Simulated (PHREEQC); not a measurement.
Make-up at 25 °C: 0.6 mol/kgw K2CO3 and 0.05 mol/kgw Na2SO4. Closed to the air; pH follows from the charge balance.

All values are PHREEQC results (Pitzer model, pitzer.dat), not measurements.

Task: Give the saturation index SI = log(IAP/K) of Thenardite (Na2SO4), Arcanite (K2SO4), Glaserite (NaK3(SO4)2), Nahcolite (NaHCO3), Kalicinite (KHCO3), before anything precipitates. Which could form?

Result: Thenardite -4.87; Arcanite -1.00; Glaserite -3.10; Nahcolite -3.45; Kalicinite -3.10. All of them are undersaturated. (pH 11.71.)

In brines, pH and single-ion activities rest on the MacInnes convention.
